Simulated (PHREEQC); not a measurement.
Solution (20 °C): 0.0021 mol Sr(NO3)2, 0.0059 mol NaHSO4 and 0.14 mol NaOH per kg of water. Closed to the air; pH follows from the charge balance.

Computed with PHREEQC (ion-association model, phreeqc.dat).

Each row changes one thing in this solution. No solid was allowed to form.

```csv
case,pH,ionic strength (mol/kgw)
as made,13.16,0.154
NaOH from 0.14 to 0.014 mol/kgw,12.00,0.0297
Sr(NO3)2 left out,13.16,0.150
NaOH from 0.14 to 1.4 mol/kgw,14.07,1.41
NaHSO4 left out,13.18,0.145
diluted 5-fold with water,12.52,0.0313
```

The ionic strength passes 0.7 mol/kgw, the rough limit of the ion-association models, in NaOH from 0.14 to 1.4 mol/kgw. Complexes and solids missing from the database can't appear. Some of these states are supersaturated (in Celestite, for instance).
